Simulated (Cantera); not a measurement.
A closed system holds: 1 mol Ti, 27 mol NH3, 1 mol H2, 0.24 mol N2, held at 1075 K and 4.00 mbar.

Equilibrium computed with Cantera from the NASA thermochemical tables; the gas is ideal and each condensed phase is pure. Candidate condensed phases: Ti, TiN; 10 gas species. TiN: taken at fixed stoichiometry. The numbers say what is thermodynamically allowed, not how fast it happens.

Base state: H2 0.758, N2 0.242 (mole fractions); condensed: TiN(s).

Problem. What changes in the equilibrium state with this change: temperature from 1075 K to 1698.15 K?

Solution. 
```json
[
 {"species": "H2", "before": "0.758", "after": "0.756"},
 {"species": "N2", "before": "0.242", "after": "0.242"},
 {"species": "H", "before": "2.02e-7", "after": "0.00199"},
 {"species": "TiN(s), mol", "before": "1.00", "after": "1.00"}
]
```
